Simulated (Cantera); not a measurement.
Cantera with NASA thermochemical tables; ideal gases at 1 bar, condensed phases pure. Values are per mole of reaction as written; species without (g) are pure solids or liquids, kept so even where they would boil at 1 bar.

Q: Between 350 and 950 K, where is each reaction favourable under standard conditions?
- 2 Cr2O3 + 4 CrN = 4 Cr2N + 3 O2(g)
- 2 N2O(g) + 4 Cr2N = 8 CrN + O2(g)
- NO(g) + CrO3(g) = 4 O(g) + CrN

A: 
- 2 Cr2O3 + 4 CrN = 4 Cr2N + 3 O2(g): ΔG° is 2039 kJ at 350 K and 1718 kJ at 950 K; it stays positive (K < 1). ΔH° is 2219 kJ and ΔS° 527 J/K at 950 K.
- 2 N2O(g) + 4 Cr2N = 8 CrN + O2(g): ΔG° is -531 kJ at 350 K and -432 kJ at 950 K; it stays negative (K > 1). ΔH° is -585 kJ and ΔS° -162 J/K at 950 K.
- NO(g) + CrO3(g) = 4 O(g) + CrN: ΔG° is 1009 kJ at 350 K and 869 kJ at 950 K; it stays positive (K < 1). ΔH° is 1102 kJ and ΔS° 245 J/K at 950 K.
